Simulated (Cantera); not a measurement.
An isothermal, constant-pressure homogeneous reactor starts with 43.5 % CH4, 56.5 % H2O, at 1975 K and 60000 Pa.

Detailed kinetics in Cantera: GRI-Mech 3.0 (53 species, 325 reactions).

One state of this run: x CH4 = 0.0170; x H2O = 0.279; x H2O2 = 6.56e-11; x OH = 6.81e-5; x O = 5.76e-8; x CH2O = 4.79e-6; x CO = 0.0731. x: mole fraction; the columns are a selection and need not sum to one.

Problem. Which value of t (s) does it belong to?
A. 0.0638
B. 0.000218
C. 0.000679
D. 0.00658

Solution. D, 0.00658
